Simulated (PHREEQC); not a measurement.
3.6 g of hydrous ferric oxide (600 m²/g; 0.2 weak and 0.005 strong sites per Fe, Dzombak-Morel constants, diffuse double layer) in 1 kg of water with 0.001 mol/kgw of an inert sodium salt and 0.019 mol MgCl2, at 25 °C; the pH is set by adding NaOH or the inert anion's acid. Oxygen alone is held at its pressure in air (log pO2 = -0.68). The system is closed to CO2. No solid was allowed to form.

Base run: PHREEQC, ion-association model, wateq4f.dat. Each further column changes one thing. The table gives surface charge σ (C/m²).

```
pH    base  background salt from 0.001 to 0.0001 mol/kgw  oxide from 3.6 to 18 g/kgw
---  -----  --------------------------------------------  --------------------------
4    0.302                                         0.302                       0.310
4.5  0.248                                         0.247                       0.257
5    0.189                                         0.189                       0.196
5.5  0.137                                         0.136                       0.141
6    0.094                                         0.094                       0.096
6.5  0.063                                         0.062                       0.063
7    0.045                                         0.045                       0.042
7.5  0.041                                         0.041                       0.033
8    0.040                                         0.040                       0.026
8.5  0.040                                         0.040                       0.019
9    0.040                                         0.040                       0.011
9.5  0.040                                         0.039                       0.003
10   0.040                                         0.039                      -0.006
```

In at least one series the solution becomes supersaturated in solids that the run did not let form, among them Brucite.
